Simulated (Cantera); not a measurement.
What does this Cantera script print?

```python
import numpy as np
import cantera as ct

gas = ct.Solution("gri30.yaml")
gas.TPX = 1250, 1900000, {'CH4': 1, 'H2': 0.078, 'O2': 1.57, 'N2': 5.9}
reactor = ct.IdealGasReactor(gas, energy="on", clone=False)
net = ct.ReactorNet([reactor])
net.rtol, net.atol = 1e-08, 1e-16
show = ['CH4', 'H2', 'O2', 'H2O2', 'CH2CO']
times = np.geomspace(4e-06, 3, 12)

steps = ct.SolutionArray(gas, extra=["t"])
rows = []
print(f"{'t/s':>10s}{'T/K':>9s}{'P/Pa':>11s}" + "".join(f"{s:>11s}" for s in show))
for t in times:
    while net.time < t:
        t_next = net.step()
        steps.append(gas.state, t=t_next)
    rows.append([np.interp(t, steps.t, y) for y in (steps.T, steps.P, *steps(*show).X.T)])
    print(f"{t:10.3e}{rows[-1][0]:9.1f}{rows[-1][1]:11.4g}" + "".join(f"{x:11.3e}" for x in rows[-1][2:]))
rate = np.gradient(steps.T, steps.t)
print("integrator steps:", len(steps.t))
if steps.T.max() > steps.T[0] + 200:
    print(f"time of steepest temperature rise: {steps.t[rate.argmax()]:.4e} s")
gas.TPX = 1250, 1900000, {'CH4': 1, 'H2': 0.078, 'O2': 1.57, 'N2': 5.9}
gas.equilibrate("UV")
print(f"equilibrium (UV): T = {gas.T:.1f} K  " + "  ".join(f"{s} {gas[s].X[0]:.3e}" for s in show))
```

Result:

```
       t/s      T/K       P/Pa        CH4         H2         O2       H2O2      CH2CO
 4.000e-06   1250.0    1.9e+06  1.170e-01  9.125e-03  1.837e-01  9.737e-09  4.038e-19
 1.368e-05   1250.0    1.9e+06  1.170e-01  9.125e-03  1.837e-01  9.221e-08  3.330e-16
 4.680e-05   1250.0    1.9e+06  1.170e-01  9.120e-03  1.837e-01  8.185e-07  9.711e-13
 1.601e-04   1253.1  1.905e+06  1.166e-01  9.039e-03  1.833e-01  4.678e-06  4.565e-09
 5.476e-04   1421.5  2.169e+06  9.774e-02  1.146e-02  1.653e-01  7.649e-05  4.961e-05
 1.873e-03   3071.1  4.957e+06  3.342e-11  4.161e-02  1.228e-03  8.549e-07  4.989e-13
 6.407e-03   3071.1  4.957e+06  3.342e-11  4.161e-02  1.228e-03  8.549e-07  4.989e-13
 2.191e-02   3071.1  4.957e+06  3.342e-11  4.161e-02  1.228e-03  8.549e-07  4.989e-13
 7.496e-02   3071.1  4.957e+06  3.342e-11  4.161e-02  1.228e-03  8.549e-07  4.989e-13
 2.564e-01   3071.1  4.957e+06  3.342e-11  4.161e-02  1.228e-03  8.549e-07  4.989e-13
 8.771e-01   3071.1  4.957e+06  3.342e-11  4.161e-02  1.228e-03  8.549e-07  4.989e-13
 3.000e+00   3071.1  4.957e+06  3.342e-11  4.161e-02  1.228e-03  8.549e-07  4.989e-13
integrator steps: 2235
time of steepest temperature rise: 5.7091e-04 s
equilibrium (UV): T = 3071.1 K  CH4 3.847e-11  H2 4.161e-02  O2 1.228e-03  H2O2 8.549e-07  CH2CO 5.372e-13
```

Cantera simulation using GRI-Mech 3.0 (53 species, 325 reactions); the numbers are that mechanism's predictions, not measurements. The pressure lies above the range GRI-Mech 3.0 was tuned for (to about 10 atm). Above 3000 K some thermodynamic fits are extrapolated.
